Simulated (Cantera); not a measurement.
An adiabatic, constant-volume homogeneous reactor starts with 11.8 % C₂H₄, 19.6 % O₂, 68.6 % N₂, equivalence ratio 1.8, at 1800 K and 0.987 atm.

Cantera simulation using GRI-Mech 3.0 (53 species, 325 reactions); the numbers are that mechanism's predictions, not measurements. GRI-Mech 3.0 was tuned for natural gas; its chemistry of ethylene as a main component is partial and can be far from experiment. Above 3000 K some thermodynamic fits are extrapolated.

Problem. Predict: time of steepest temperature rise; temperature at 0.600 s; equilibrium temperature; x(O₂) at 0.600 s; x(H) at 0.600 s; x(HO₂) at 0.600 s.

Solution. 
```
Quantity                                                             Value
---------------------------------  ---------------------------------------
time of steepest temperature rise                                  10.5 µs
temperature at 0.600 s                                              3161 K
equilibrium temperature                                             3161 K
x(O₂) at 0.600 s                   0.00224 (gas-phase equilibrium 0.00224)
x(H) at 0.600 s                      0.0505 (gas-phase equilibrium 0.0505)
x(HO₂) at 0.600 s                  1.96e-6 (gas-phase equilibrium 1.96e-6)
```
